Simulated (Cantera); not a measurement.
Input: 1 mol CHF3, 0.91 mol F2, 3.1 mol H2, equilibrated at 3350 K and 0.00580 bar.

These are equilibrium values from Cantera (NASA tables, ideal gas, pure condensed phases), not measurements of a reactor. The numbers say what is thermodynamically allowed, not how fast it happens.

```tsv
species	before	after
HF	0.280	0.802
H2	0.00663	0.198
H	0.443	2.49e-7
F	0.204	<1e-9
C	0.0359	<1e-9
C3	0.0136	<1e-9
CF	0.00938	<1e-9
C2	0.00710	<1e-9
C2H	0.000797	<1e-9
CF2	6.46e-5	<1e-9
CH	5.97e-5	<1e-9
C5	2.80e-5	<1e-9
C(graphite), mol	0	1.000
```
Gas species are given as mole fractions.

Task: Name the change that produced these shifts.
A. pressure from 0.00580 bar to 0.100 bar
B. F2 from 0.91 to 0.045 mol
C. H2 from 3.1 to 4.9 mol
D. temperature from 3350 K to 1123 K

Result: D, temperature from 3350 K to 1123 K
